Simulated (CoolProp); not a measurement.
A single-stage vapour-compression cycle with the fluid: evaporating at 197.15 K (dew point), condensing at 236.15 K (bubble point), superheat 2 K, subcooling 8 K, compressor efficiency 0.7, no pressure losses. The same conditions are run with several fluids, on thermodynamics alone (safety and materials aside).

Model: reference Helmholtz-energy equation of state of each fluid (CH3F (R41): Lemmon 2006; R125: Lemmon 2005; propylene: Lemmon 2013; R143a: Lemmon and Jacobsen 2000; ethylene: Smukala 2000; CHF3 (R23): Penoncello 2003), in CoolProp.

```
fluid       cooling COP  pressure ratio  discharge temperature (K)  refrigerating effect (kJ/kg)  volumetric capacity (kJ/m³)
----------  -----------  --------------  -------------------------  ----------------------------  ---------------------------
CH3F (R41)         3.01            5.57                      331.7                             …                         1040
R125               3.19            8.32                      269.1                           146                          218
propylene             …            7.12                      295.2                           404                          234
R143a              3.19            7.83                      282.0                             …                          219
ethylene           2.94            3.92                      296.3                           359                         2690
CHF3 (R23)         3.04               …                          …                           196                         1230
```

### Question
Some entries are withheld; supply them.

### Answer

- CH3F (R41), refrigerating effect (kJ/kg): 421
- propylene, cooling COP: 3.18
- R143a, refrigerating effect (kJ/kg): 207
- CHF3 (R23), pressure ratio: 5.56
- CHF3 (R23), discharge temperature (K): 300.5
